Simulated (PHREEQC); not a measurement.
Predominance of Ag at 25 °C: total Ag 3e-06 mol/kgw, in an inert sodium salt; pH is set by adding NaOH or an inert acid, and the ionic strength runs from 0.10 to 0.24 mol/kgw over the map. No CO2 enters from the air. The second axis is pe, inside the stability field of water, with full redox equilibrium. The run lets Ag2O, AgMetal precipitate or redissolve, and no other solid.  Each point names the form that holds most of the Ag.

Model: ion-association model, wateq4f.dat, run in PHREEQC.

Task: Which form predominates at each of these points? (1) pH 8, pe 11 (Eh 0.65 V); (2) pH 11, pe -8.5 (Eh -0.50 V); (3) pH 4, pe 0.5 (Eh 0.03 V); (4) pH 2, pe 17 (Eh 1.01 V).

Result: (1) Ag+; (2) AgMetal (solid); (3) AgMetal (solid); (4) Ag+.

Phases and species missing from the database can't appear, and slow reactions may keep a real system off this map.
